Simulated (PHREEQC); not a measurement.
PHREEQC input (ion-association model, phreeqc.dat):

```
SOLUTION 1
  temp 25
  units mol/kgw
  pH 7 charge
  S(6) 0.0647
  Cu(2) 0.0017
  Cl 0.00015
  Na 0.126
  C(4) 1 CO2(g) -3.4
END
```

Output (species under 1e-10 mol/kgw left out):

```
Initial solution 1.

-----------------------------Solution composition------------------------------

	Elements           Molality       Moles

	C(4)              1.323e-05   1.323e-05  Equilibrium with CO2(g)
	Cl                1.500e-04   1.500e-04
	Cu(2)             1.700e-03   1.700e-03
	Na                1.260e-01   1.260e-01
	S(6)              6.470e-02   6.470e-02

----------------------------Description of solution----------------------------

                                       pH  =   4.354      Charge balance
                                       pe  =   4.000
    Specific Conductance (µS/cm,  25°C)  = 10442
                        Density (g/cm³)  =   1.00532
                               Volume (L)  =   1.00388
                        Activity of water  =   0.997
                 Ionic strength (mol/kgw)  =   1.728e-01
                       Mass of water (kg)  =   1.000e+00
                 Total alkalinity (eq/kg)  =  -1.500e-04
                       Total CO2 (mol/kg)  =   1.323e-05
                       Temperature (°C)  =  25.00
                  Electrical balance (eq)  =  -3.253e-11
 Percent error, 100*(Cat-|An|)/(Cat+|An|)  =  -0.00
                               Iterations  =  15
                                  Total H  = 1.110126e+02
                                  Total O  = 5.576504e+01

----------------------------Distribution of species----------------------------

                                               Log       Log       Log    mole V
   Species          Molality    Activity  Molality  Activity     Gamma  cm³/mol

   H+              5.510e-05   4.426e-05    -4.259    -4.354    -0.095      0.00
   OH-             3.172e-10   2.280e-10    -9.499    -9.642    -0.143     -3.56
   H2O             5.551e+01   9.969e-01     1.744    -0.001     0.000     18.07
C(4)          1.323e-05
   CO2             1.302e-05   1.355e-05    -4.885    -4.868     0.017     34.43
   HCO3-           1.797e-07   1.357e-07    -6.745    -6.867    -0.122     25.44
   CuHCO3+         2.480e-08   1.867e-08    -7.606    -7.729    -0.123     (0)
   NaHCO3          6.440e-09   6.701e-09    -8.191    -8.174     0.017      1.80
   CuCO3           2.037e-10   2.119e-10    -9.691    -9.674     0.017     (0)
Cl            1.500e-04
   Cl-             1.499e-04   1.089e-04    -3.824    -3.963    -0.139     18.43
   CuCl+           1.103e-07   8.044e-08    -6.957    -7.095    -0.137      1.09
Cu(2)         1.700e-03
   CuSO4           8.970e-04   9.334e-04    -3.047    -3.030     0.017     13.09
   Cu+2            8.028e-04   2.745e-04    -3.095    -3.562    -0.466    -25.80
   CuCl+           1.103e-07   8.044e-08    -6.957    -7.095    -0.137      1.09
   CuOH+           8.476e-08   6.182e-08    -7.072    -7.209    -0.137     (0)
   CuHCO3+         2.480e-08   1.867e-08    -7.606    -7.729    -0.123     (0)
   Cu2(OH)2+2      5.206e-09   1.672e-09    -8.283    -8.777    -0.493     (0)
   Cu(OH)2         2.795e-09   2.909e-09    -8.554    -8.536     0.017     (0)
   CuCO3           2.037e-10   2.119e-10    -9.691    -9.674     0.017     (0)
Na            1.260e-01
   Na+             1.163e-01   8.782e-02    -0.934    -1.056    -0.122     -0.97
   NaSO4-          9.708e-03   7.330e-03    -2.013    -2.135    -0.122     17.25
   NaHCO3          6.440e-09   6.701e-09    -8.191    -8.174     0.017      1.80
S(6)          6.470e-02
   SO4-2           5.400e-02   1.666e-02    -1.268    -1.778    -0.511     15.96
   NaSO4-          9.708e-03   7.330e-03    -2.013    -2.135    -0.122     17.25
   CuSO4           8.970e-04   9.334e-04    -3.047    -3.030     0.017     13.09
   HSO4-           9.521e-05   7.168e-05    -4.021    -4.145    -0.123     40.62

------------------------------Saturation indices-------------------------------

  Phase               SI** log IAP   log K(298 K,   1 atm)

  CO2(g)           -3.40     -4.87   -1.47  CO2	 Pressure   0.0 atm, phi 1.000
  H2(g)           -16.76    -19.86   -3.10  H2
  H2O(g)           -1.50     -0.00    1.50  H2O
  Halite           -6.59     -5.02    1.57  NaCl
  O2(g)           -49.77    -52.67   -2.89  O2

**For a gas, SI = log10(fugacity). Fugacity = pressure * phi / 1 atm.
  For ideal gases, phi = 1.
```

This is a speciation only: nothing precipitates in the calculation. Rows of some solids may be left out of the saturation table. The pe isn't typed and stays at its default of 4, so the indices of metals, sulfur and redox gases mean little.
